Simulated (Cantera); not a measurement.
Equilibrium for silicon oxide and oxynitride deposition: HMDSO + CO2

Feed: 1 mol HMDSO, a varied amount of CO2, at 10000 Pa.

Cantera equilibrium calculation (NASA polynomials, part measured and part estimated; ideal gas, pure solids and liquids). Candidate condensed phases: C, C6H6, C7H8, C8H18, H2O, Si, SiC, SiO2; 123 gas species. The feed counts by its element totals alone. Mutual solubility and eutectic melting of coexisting phases are not modelled. The tables hold silica as quartz up to 1696 K and as liquid above; real silica turns to tridymite and cristobalite and melts near 1996 K. Rates play no part.

Stable condensed phases:

```
T in K \ n(CO2) in mol
         1.6 1.8 2.1 2.4 2.7 3.1 3.6 4.1 4.6 5.3   6 6.9 7.9
   1848    A   A   A   A   A   B   B   B   B   B   B   B   C
   1798    A   A   A   A   A   B   B   B   B   B   B   B   C
   1748    A   A   A   A   A   B   B   B   B   B   B   D   C
   1698    A   A   A   A   A   B   B   D   D   D   D   D   D
   1648    A   A   A   A   A   B   D   D   D   D   D   D   D
   1598    A   A   A   A   A   B   D   D   D   D   D   D   D
   1548    A   A   A   A   A   D   D   E   E   E   F   F   F
   1498    E   E   E   E   E   F   F   F   F   F   F   F   F
   1448    E   E   F   F   F   F   F   F   F   F   F   F   F
```

A: C + SiC; B: SiC; C: SiO2; D: SiC + SiO2; E: C + SiC + SiO2; F: C + SiO2.
